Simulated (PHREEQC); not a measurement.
PHREEQC input (ion-association model, wateq4f.dat):

```
SOLUTION_SPECIES
  PO4-3 + 3H+ = H3PO4  # constants of phreeqc.dat
    -log_k 21.721
    -delta_h -10.1 kJ
SOLUTION 1
  temp 25
  units mol/kgw
  pH 7 charge
  P 0.18
  Na 0.18
  N(5) 0.054
  S(6) 0.0007
  Zn 0.0007
END
```

Output (species under 1e-08 mol/kgw left out):

```
Initial solution 1.

-----------------------------Solution composition------------------------------

	Elements           Molality       Moles

	N(5)              5.400e-02   5.400e-02
	Na                1.800e-01   1.800e-01
	P                 1.800e-01   1.800e-01
	S(6)              7.000e-04   7.000e-04
	Zn                7.000e-04   7.000e-04

----------------------------Description of solution----------------------------

                                       pH  =   2.446      Charge balance
                                       pe  =   4.000
                        Activity of water  =   0.993
                 Ionic strength (mol/kgw)  =   1.869e-01
                       Mass of water (kg)  =   1.000e+00
                 Total alkalinity (eq/kg)  =  -5.400e-02
                       Temperature (°C)  =  25.00
                  Electrical balance (eq)  =   1.167e-14
 Percent error, 100*(Cat-|An|)/(Cat+|An|)  =   0.00
                               Iterations  =  10
                                  Total H  = 1.114264e+02
                                  Total O  = 5.639102e+01

----------------------------Distribution of species----------------------------

                                               Log       Log       Log    mole V
   Species          Molality    Activity  Molality  Activity     Gamma  cm³/mol

   H+              4.475e-03   3.581e-03    -2.349    -2.446    -0.097      0.00
   H2O             5.551e+01   9.929e-01     1.744    -0.003     0.000     18.07
N(5)          5.400e-02
   NO3-            5.400e-02   3.782e-02    -1.268    -1.422    -0.155     (0)
Na            1.800e-01
   Na+             1.799e-01   1.344e-01    -0.745    -0.872    -0.127     (0)
   NaSO4-          1.320e-04   9.903e-05    -3.879    -4.004    -0.125     (0)
   NaHPO4-         5.930e-07   4.449e-07    -6.227    -6.352    -0.125     (0)
P             1.800e-01
   H2PO4-          1.305e-01   9.793e-02    -0.884    -1.009    -0.125     (0)
   H3PO4           4.946e-02   5.164e-02    -1.306    -1.287     0.019     (0)
   HPO4-2          5.567e-06   1.698e-06    -5.254    -5.770    -0.516     (0)
   NaHPO4-         5.930e-07   4.449e-07    -6.227    -6.352    -0.125     (0)
S(6)          7.000e-04
   SO4-2           4.905e-04   1.470e-04    -3.309    -3.833    -0.523     (0)
   NaSO4-          1.320e-04   9.903e-05    -3.879    -4.004    -0.125     (0)
   HSO4-           6.978e-05   5.119e-05    -4.156    -4.291    -0.135     (0)
   ZnSO4           7.635e-06   7.971e-06    -5.117    -5.098     0.019     (0)
   Zn(SO4)2-2      3.022e-08   9.526e-09    -7.520    -8.021    -0.501     (0)
Zn            7.000e-04
   Zn+2            6.923e-04   2.313e-04    -3.160    -3.636    -0.476     (0)
   ZnSO4           7.635e-06   7.971e-06    -5.117    -5.098     0.019     (0)
   Zn(SO4)2-2      3.022e-08   9.526e-09    -7.520    -8.021    -0.501     (0)

------------------------------Saturation indices-------------------------------

  Phase               SI** log IAP   log K(298 K,   1 atm)

  Bianchite        -5.72     -7.49   -1.76  ZnSO4:6H2O
  Goslarite        -5.53     -7.49   -1.96  ZnSO4:7H2O
  H2(g)           -12.89    -16.04   -3.15  H2
  H2O(g)           -1.51     -0.00    1.51  H2O
  Mirabilite       -4.49     -5.61   -1.11  Na2SO4:10H2O
  O2(g)           -57.41    -60.30   -2.89  O2
  Thenardite       -5.40     -5.58   -0.18  Na2SO4
  Zincite(c)       -9.89      1.25   11.14  ZnO
  Zincosite       -10.48     -7.47    3.01  ZnSO4
  Zn(NO3)2:6H2O    -9.94     -6.50    3.44  Zn(NO3)2:6H2O
  Zn(OH)2-a       -11.20      1.25   12.45  Zn(OH)2
  Zn(OH)2-b       -10.50      1.25   11.75  Zn(OH)2
  Zn(OH)2-c       -10.95      1.25   12.20  Zn(OH)2
  Zn(OH)2-e       -10.25      1.25   11.50  Zn(OH)2
  Zn(OH)2-g       -10.46      1.25   11.71  Zn(OH)2
  Zn2(OH)2SO4     -13.72     -6.22    7.50  Zn2(OH)2SO4
  Zn3(PO4)2:4w    -10.22    -42.26  -32.04  Zn3(PO4)2:4H2O
  Zn3O(SO4)2      -32.70    -13.68   19.02  ZnO:2ZnSO4
  Zn4(OH)6SO4     -32.12     -3.72   28.40  Zn4(OH)6SO4
  ZnMetal         -37.39    -11.64   25.76  Zn
  ZnO(a)          -10.06      1.25   11.31  ZnO
  ZnSO4:H2O        -6.90     -7.47   -0.57  ZnSO4:H2O

**For a gas, SI = log10(fugacity). Fugacity = pressure * phi / 1 atm.
  For ideal gases, phi = 1.
```

No solid was allowed to form. H3PO4, which wateq4f.dat lacks, is added to it with the constant of phreeqc.dat. The database has no phosphate complexes of Zn. Rows of some solids may be left out of the saturation table. The pe isn't typed and stays at its default of 4, so the indices of metals, sulfur and redox gases mean little.
